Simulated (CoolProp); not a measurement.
A simple Rankine cycle with isopentane: condensing at 326.15 K, boiler at 1.71 MPa, turbine inlet 423.1 K, turbine efficiency 0.9, pump efficiency 0.8, no recuperator. Each further row changes one setting.

Computed with CoolProp (reference Helmholtz-energy equation of state, Lemmon 2006). It is a short technical equation, of lower accuracy than the large ones.

```json
[
 {"case": "as stated", "thermal efficiency (%)": "___", "net work (kJ/kg)": "67.6", "heat in (kJ/kg)": "472", "turbine exit temperature (K)": "368.4", "volume ratio over the turbine": "___"},
 {"case": "turbine inlet 443.1 K", "thermal efficiency (%)": "14.0", "net work (kJ/kg)": "74.0", "heat in (kJ/kg)": "527", "turbine exit temperature (K)": "391.5", "volume ratio over the turbine": "8.51"},
 {"case": "condensing temperature 318.15 K", "thermal efficiency (%)": "15.5", "net work (kJ/kg)": "76.0", "heat in (kJ/kg)": "___", "turbine exit temperature (K)": "___", "volume ratio over the turbine": "11.4"},
 {"case": "boiler pressure 1.2 MPa", "thermal efficiency (%)": "12.3", "net work (kJ/kg)": "60.5", "heat in (kJ/kg)": "493", "turbine exit temperature (K)": "382.1", "volume ratio over the turbine": "5.70"},
 {"case": "turbine efficiency 0.8", "thermal efficiency (%)": "___", "net work (kJ/kg)": "59.7", "heat in (kJ/kg)": "472", "turbine exit temperature (K)": "372.2", "volume ratio over the turbine": "___"}
]
```

Problem. Complete the blanks.

Solution. 
- as stated, thermal efficiency (%): 14.3
- as stated, volume ratio over the turbine: 9.06
- condensing temperature 318.15 K, heat in (kJ/kg): 492
- condensing temperature 318.15 K, turbine exit temperature (K): 363.4
- turbine efficiency 0.8, thermal efficiency (%): 12.6
- turbine efficiency 0.8, volume ratio over the turbine: 9.18
